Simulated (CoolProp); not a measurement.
A single-stage vapour-compression cycle with the fluid: evaporating at 291.15 K (dew point), condensing at 357.15 K (bubble point), superheat 5 K, subcooling 2 K, compressor efficiency 0.6, no pressure losses. The same conditions are run with several fluids, on thermodynamics alone (safety and materials aside).

Values from CoolProp's reference Helmholtz-energy equation of state of each fluid (n-perfluorohexane: Gao 2022; R114: Platzer 1990; R123: Younglove 1994; diethyl ether: Thol 2014; fluoroethane (R161): Wu 2012; isohexane: Lemmon 2006). The equations of Platzer and Polt are older, rougher fits.

```tsv
fluid	cooling COP	pressure ratio	discharge temperature (K)	refrigerating effect (kJ/kg)	volumetric capacity (kJ/m³)
n-perfluorohexane	(withheld)	10.8	357.2	29.3	(withheld)
R114	1.69	5.97	364.0	67.6	844
R123	1.98	7.72	(withheld)	110	494
diethyl ether	1.92	8.21	370.3	225	378
fluoroethane (R161)	1.65	4.67	403.8	197	3370
isohexane	1.91	9.73	361.4	209	155
```

**Question.** What belongs in the gaps?

**Answer.** 
- n-perfluorohexane, cooling COP: 1.17
- n-perfluorohexane, volumetric capacity (kJ/m³): 88.0
- R123, discharge temperature (K): 381.6

The compression ends wet for: n-perfluorohexane.
